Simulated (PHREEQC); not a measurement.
3.2 g of hydrous ferric oxide (600 m²/g; 0.2 weak and 0.005 strong sites per Fe, Dzombak-Morel constants, diffuse double layer) in 1 kg of water with 0.001 mol/kgw of an inert sodium salt and 0.0064 mol/kgw NaAsO2, at 25 °C; the pH is set by adding NaOH or the inert anion's acid. The system is closed to oxygen. No CO2 enters from the air. Precipitation was switched off in this run.

Model: ion-association model, wateq4f.dat, run in PHREEQC.

```tsv
pH	As sorbed (%)	surface charge σ (C/m²)	surface potential ψ (mV)
4	94.9	0.061	126
4.67	97.6	[?]	114
6	99.1	[?]	[?]
6.67	[?]	0.014	57
7.33	[?]	0.007	32
8.67	99.2	-0.005	[?]
9.33	98.4	-0.011	-50
10	95.2	-0.021	-77
11.33	[?]	-0.074	[?]
12	32.9	-0.182	-161
```

Fill in the missing entries.


- 4.67, surface charge σ (C/m²): 0.047
- 6, surface charge σ (C/m²): 0.023
- 6, surface potential ψ (mV): 80
- 6.67, As sorbed (%): 99.3
- 7.33, As sorbed (%): 99.4
- 8.67, surface potential ψ (mV): -23
- 11.33, As sorbed (%): 68.1
- 11.33, surface potential ψ (mV): -141

Species that the database lacks are ignored.
